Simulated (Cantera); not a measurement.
Cantera with NASA thermochemical tables; ideal gases at 1 bar, condensed phases pure. Values are per mole of reaction as written; species without (g) are pure solids or liquids, kept so even where they would boil at 1 bar.

Question: Between 773 and 1973 K, where is each reaction favourable under standard conditions?
- 4 Si₂N₂O ⇌ Si₃N₄ + 4 NO(g) + 5 Si(g)

Answer: 
- 4 Si₂N₂O ⇌ Si₃N₄ + 4 NO(g) + 5 Si(g): ΔG° is 4418 kJ at 773 K and 2572 kJ at 1973 K; it stays positive (K < 1). ΔH° is 5543 kJ and ΔS° 1506 J/K at 1973 K.
